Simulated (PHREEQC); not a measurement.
PHREEQC input (ion-association model, wateq4f.dat):

```
SOLUTION 1
  temp 25
  units mmol/kgw
  pH 7 charge
  K 1.5
  C(4) 0.55
END
```

Output (species under 1e-12 mol/kgw left out):

```
Initial solution 1.

-----------------------------Solution composition------------------------------

	Elements           Molality       Moles

	C(4)              5.500e-04   5.500e-04
	K                 1.500e-03   1.500e-03

----------------------------Description of solution----------------------------

                                       pH  =  10.714      Charge balance
                                       pe  =   4.000
                        Activity of water  =   1.000
                 Ionic strength (mol/kgw)  =   1.905e-03
                       Mass of water (kg)  =   1.000e+00
                 Total alkalinity (eq/kg)  =   1.500e-03
                       Total CO2 (mol/kg)  =   5.500e-04
                       Temperature (°C)  =  25.00
                  Electrical balance (eq)  =  -1.844e-16
 Percent error, 100*(Cat-|An|)/(Cat+|An|)  =  -0.00
                               Iterations  =   8
                                  Total H  = 1.110131e+02
                                  Total O  = 5.550841e+01

----------------------------Distribution of species----------------------------

                                               Log       Log       Log    mole V
   Species          Molality    Activity  Molality  Activity     Gamma  cm³/mol

   OH-             5.446e-04   5.187e-04    -3.264    -3.285    -0.021     (0)
   H+              2.020e-11   1.930e-11   -10.695   -10.714    -0.020      0.00
   H2O             5.551e+01   1.000e+00     1.744    -0.000     0.000     18.07
C(4)          5.500e-04
   CO3-2           4.054e-04   3.351e-04    -3.392    -3.475    -0.083     (0)
   HCO3-           1.446e-04   1.379e-04    -3.840    -3.860    -0.021     (0)
   CO2             5.982e-09   5.984e-09    -8.223    -8.223     0.000     (0)
K             1.500e-03
   K+              1.500e-03   1.429e-03    -2.824    -2.845    -0.021     (0)

------------------------------Saturation indices-------------------------------

  Phase               SI** log IAP   log K(298 K,   1 atm)

  CO2(g)           -6.76     -8.22   -1.47  CO2
  H2(g)           -29.43    -32.58   -3.15  H2
  H2O(g)           -1.51     -0.00    1.51  H2O
  O2(g)           -24.33    -27.22   -2.89  O2

**For a gas, SI = log10(fugacity). Fugacity = pressure * phi / 1 atm.
  For ideal gases, phi = 1.
```

No solid was allowed to form. Rows of some solids may be left out of the saturation table. The pe isn't typed and stays at its default of 4, so the indices of metals, sulfur and redox gases mean little.
